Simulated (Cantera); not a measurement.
**Dilute partial oxidation**

A perfectly stirred reactor is fed with 0.229 % C2H4, 0.269 % O2, 99.5 % N2, equivalence ratio 2.6, at 760 Torr; it is held at 1300 K, and followed from long to short residence time.

Computed with Cantera and GRI-Mech 3.0 (53 species, 325 reactions). GRI-Mech 3.0 was tuned for natural gas; its chemistry of ethylene as a main component is partial and can be far from experiment.

```csv
τ (s),x C2H4,x O2,x N2O,x HCO,x CO2
0.70,0.000102,0.000184,1.27e-9,3.78e-10,0.000514
0.29,0.000143,0.000257,1.92e-9,9.64e-10,0.000463
0.12,0.000204,0.000362,2.69e-9,2.51e-9,0.000412
0.051,0.000289,0.000508,3.26e-9,6.33e-9,0.000357
0.021,0.000420,0.000725,3.37e-9,1.61e-8,0.000291
0.0088,0.000608,0.00102,3.01e-9,3.75e-8,0.000218
0.0037,0.000871,0.00139,2.39e-9,7.90e-8,0.000144
0.0015,0.00122,0.00182,1.63e-9,1.47e-7,7.70e-5
0.00064,0.00159,0.00219,9.60e-10,2.15e-7,3.36e-5
0.00027,0.00194,0.00247,4.39e-10,2.27e-7,9.46e-6
0.00011,0.00223,0.00266,7.58e-11,7.66e-8,3.56e-7
```
x: mole fraction; the columns are a selection and need not sum to one.
